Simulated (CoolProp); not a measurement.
A single-stage vapour-compression cycle with R1234ze(Z): evaporating at 324.15 K (dew point), condensing at 366.15 K (bubble point), superheat 5 K, subcooling 5 K, compressor efficiency 0.9, no pressure losses. Each further row changes one setting.

Model: reference Helmholtz-energy equation of state, Akasaka 2019, in CoolProp.

```csv
case,cooling COP,pressure ratio,discharge temperature (K),refrigerating effect (kJ/kg),volumetric capacity (kJ/m³)
as stated,5.73,2.88,370.7,141,2680
evaporating temperature 329.15 K,(withheld),2.50,370.7,144,3150
condensing temperature 361.15 K,6.73,2.57,(withheld),148,2820
subcooling 10 K,(withheld),2.88,370.7,148,2820
superheat 15 K,5.83,2.88,380.0,151,2740
compressor efficiency 0.8,5.09,2.88,(withheld),141,2680
```

Task: Complete the blanks.

Result: 
- evaporating temperature 329.15 K, cooling COP: 6.76
- condensing temperature 361.15 K, discharge temperature (K): 365.8
- subcooling 10 K, cooling COP: 6.03
- compressor efficiency 0.8, discharge temperature (K): 373.2
